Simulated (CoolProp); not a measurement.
The fluid at 166.96 K and 3.84 MPa flows at 0.61 m/s in a round tube of 20 mm bore and 1.5 µm roughness, fully developed (64/Re and Nu = 3.66 if laminar; Colebrook and Gnielinski if turbulent). The same conditions are run with several fluids, on thermodynamics alone (safety and materials aside).

The numbers come from the reference Helmholtz-energy equation of state of each fluid (CHF3 (R23): Penoncello 2003; ethanol: Schroeder 2014; R152A: Outcalt 1996; R13: Platzer 1990; propane: Lemmon 2009) in CoolProp. The equations of Platzer and Polt are older, rougher fits.

```tsv
fluid	Reynolds number	Darcy friction factor	pressure drop (Pa/m)	heat-transfer coefficient (W/(m² K))	mass flow (kg/h)
CHF3 (R23)	38400	0.0224	321	1610	1060
ethanol	155	?	3470	39.6	623
R152A	10100	0.0310	338	852	?
R13	40700	0.0221	333	?	1120
propane	16300	0.0274	166	978	450
```

### Question
Fill in the missing entries.

### Answer

- ethanol, Darcy friction factor: 0.414
- R152A, mass flow (kg/h): 809
- R13, heat-transfer coefficient (W/(m² K)): 1130

Transport values come from each fluid's own correlations; those of R152A, R13 are estimates that may be off by 10 % or more.
